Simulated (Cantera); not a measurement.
Input (Python, Cantera):

```python
import numpy as np
import cantera as ct

gas = ct.Solution("gri30.yaml")
gas.TPX = 525, 500000, {'C2H6': 1, 'O2': 7.29, 'N2': 27.4}
inlet = ct.Reservoir(gas, clone=True)
gas.equilibrate("HP")  # start burning
reactor = ct.IdealGasConstPressureReactor(gas, energy="on", clone=False)
exhaust = ct.Reservoir(gas, clone=True)
tau = [0.4, 0.093, 0.022, 0.005, 0.0012, 0.00027, 6.3e-05, 1.5e-05, 3.4e-06][0]
for a, b in ((inlet, reactor), (reactor, exhaust)):
    ct.MassFlowController(a, b, mdot=lambda t: reactor.mass / tau)
net = ct.ReactorNet([reactor])
show = ['C2H6', 'O2', 'C2H2', 'C2H4', 'H', 'CH2CO', 'HCO']

rows = []
print(f"{'tau/s':>10s}{'T/K':>9s}" + "".join(f"{s:>11s}" for s in show))
for tau in [0.4, 0.093, 0.022, 0.005, 0.0012, 0.00027, 6.3e-05, 1.5e-05, 3.4e-06]:
    net.initial_time = 0.0
    net.advance(30 * tau)
    before = gas.X
    net.advance(40 * tau)
    drift = np.max(np.abs(gas.X - before) / (gas.X + 1e-9))
    rows.append([gas.T, *gas[show].X, drift])
    print(f"{tau:10.3e}{gas.T:9.1f}" + "".join(f"{x:11.3e}" for x in gas[show].X))
```

Result:

```
     tau/s      T/K       C2H6         O2       C2H2       C2H4          H      CH2CO        HCO
 4.000e-01   1647.0  4.586e-07  1.047e-01  8.832e-07  1.663e-06  2.179e-07  9.356e-07  5.340e-10
 9.300e-02   1645.5  1.360e-06  1.047e-01  1.888e-06  4.735e-06  7.460e-07  2.810e-06  2.276e-09
 2.200e-02   1642.1  3.747e-06  1.049e-01  3.366e-06  1.211e-05  2.798e-06  7.610e-06  9.856e-09
 5.000e-03   1633.4  1.047e-05  1.052e-01  5.315e-06  2.941e-05  1.095e-05  1.966e-05  4.611e-08
 1.200e-03   1610.9  3.006e-05  1.064e-01  7.509e-06  6.641e-05  3.755e-05  4.688e-05  2.084e-07
 2.700e-04    525.0  2.802e-02  2.043e-01  1.837e-19  1.162e-17 -1.395e-34  2.256e-18  2.612e-34
 6.300e-05    525.0  2.802e-02  2.043e-01  2.112e-22  1.336e-20  6.260e-35  2.594e-21  3.032e-37
 1.500e-05    525.0  2.802e-02  2.043e-01  1.334e-23  8.440e-22  5.946e-35  1.639e-22  1.915e-38
 3.400e-06    525.0  2.802e-02  2.043e-01  8.427e-25  5.331e-23  5.903e-35  1.035e-23  1.210e-39
```

Computed with Cantera and GRI-Mech 3.0 (53 species, 325 reactions).
